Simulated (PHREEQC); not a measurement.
Spent oxide etchant: speciation

Solution (30 °C): 0.0014 mol NH4HF2, 0.0013 mol (NH4)2SiF6, 0.00012 mol H3BO3 and 0.019 mol H2SO4 per kg of water. Closed to the air; pH follows from the charge balance.

Equilibrium calculation in PHREEQC: ion-association model, wateq4f.dat.

### Question
Give the saturation index SI = log(IAP/K) of Chalcedony (SiO2), SiO2(a) (SiO2), before anything precipitates. Which could form?

### Answer
Chalcedony +0.09; SiO2(a) -0.73. Supersaturated: Chalcedony. (pH 1.66.)

SiF6-2 is the database's only silicon fluoride. Real BF4- forms and hydrolyses slowly; the run takes it at equilibrium.

A positive SI says that a solid can form, not how fast.
